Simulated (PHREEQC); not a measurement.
A made-up water analysis in mmol/kgw, 25 °C, pH 6.4, pe 12.2:

```csv
constituent,mmol/kgw
Na,2.19
K,0.757
Ca,4.75
Mg,0.199
Cl,1.85
S(6),0.343
Alkalinity (meq/kgw),10.1
Br,0.185
O(0) (counted as O atoms),0.00585
Pb,0.00335
Ba,0.02
```

Valence states are taken as typed.

Model: ion-association model, wateq4f.dat, run in PHREEQC.

No solid was allowed to form.

Q: Order these Mg species by the share of Mg that they hold, largest first: Mg+2, MgHCO3+, MgSO4.

A: Mg+2 (92 %), MgHCO3+ (6.4 %), MgSO4 (2.0 %)

Q: Order these C species by the share of C that they hold, largest first: HCO3-, CO2, CaHCO3+.

A: HCO3- (55 %), CO2 (43 %), CaHCO3+ (1.8 %)

The pH is 6.40 and the ionic strength 0.0171 mol/kgw. The solution is supersaturated, for example in Barite, Cerrusite, so a real one may precipitate; this is no full list. Species that the database lacks are ignored.
